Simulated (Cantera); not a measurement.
What does this Cantera script print?

```python
import numpy as np
import cantera as ct

gas = ct.Solution("gri30.yaml")
gas.TPX = 1673, 48000, {'CH4': 1, 'H2O': 1.4}
reactor = ct.IdealGasConstPressureReactor(gas, energy="off", clone=False)
net = ct.ReactorNet([reactor])
net.rtol, net.atol = 1e-08, 1e-18
show = ['CH4', 'H2O', 'C2H2', 'CH2O', 'H2O2']
times = np.geomspace(0.0003, 3, 11)

steps = ct.SolutionArray(gas, extra=["t"])
rows = []
print(f"{'t/s':>10s}{'T/K':>9s}{'P/Pa':>11s}" + "".join(f"{s:>11s}" for s in show))
for t in times:
    while net.time < t:
        t_next = net.step()
        steps.append(gas.state, t=t_next)
    rows.append([np.interp(t, steps.t, y) for y in (steps.T, steps.P, *steps(*show).X.T)])
    print(f"{t:10.3e}{rows[-1][0]:9.1f}{rows[-1][1]:11.4g}" + "".join(f"{x:11.3e}" for x in rows[-1][2:]))
rate = np.gradient(steps.T, steps.t)
print("integrator steps:", len(steps.t))
if steps.T.max() > steps.T[0] + 200:
    print(f"time of steepest temperature rise: {steps.t[rate.argmax()]:.4e} s")
gas.TPX = 1673, 48000, {'CH4': 1, 'H2O': 1.4}
gas.equilibrate("TP")
print(f"equilibrium (TP): T = {gas.T:.1f} K  " + "  ".join(f"{s} {gas[s].X[0]:.3e}" for s in show))
```

Result:

```
       t/s      T/K       P/Pa        CH4        H2O       C2H2       CH2O       H2O2
 3.000e-04   1673.0    4.8e+04  4.119e-01  5.825e-01  2.522e-05  7.554e-06  2.785e-12
 7.536e-04   1673.0    4.8e+04  4.001e-01  5.798e-01  5.479e-04  2.490e-05  5.743e-12
 1.893e-03   1673.0    4.8e+04  3.629e-01  5.673e-01  7.004e-03  3.235e-05  6.730e-12
 4.755e-03   1673.0    4.8e+04  2.949e-01  5.369e-01  3.249e-02  1.920e-05  4.960e-12
 1.194e-02   1673.0    4.8e+04  2.102e-01  4.966e-01  6.670e-02  1.001e-05  3.798e-12
 3.000e-02   1673.0    4.8e+04  1.269e-01  4.539e-01  9.520e-02  4.862e-06  3.183e-12
 7.536e-02   1673.0    4.8e+04  6.634e-02  4.090e-01  1.092e-01  2.239e-06  2.818e-12
 1.893e-01   1673.0    4.8e+04  3.795e-02  3.534e-01  1.017e-01  1.071e-06  2.173e-12
 4.755e-01   1673.0    4.8e+04  2.802e-02  2.815e-01  7.659e-02  5.385e-07  1.228e-12
 1.194e+00   1673.0    4.8e+04  2.029e-02  2.050e-01  4.669e-02  2.452e-07  5.677e-13
 3.000e+00   1673.0    4.8e+04  1.262e-02  1.422e-01  2.163e-02  1.080e-07  2.474e-13
integrator steps: 1357
equilibrium (TP): T = 1673.0 K  CH4 1.336e-07  H2O 8.292e-02  C2H2 9.289e-12  CH2O 3.074e-08  H2O2 7.755e-14
```

Cantera simulation using GRI-Mech 3.0 (53 species, 325 reactions); the numbers are that mechanism's predictions, not measurements.
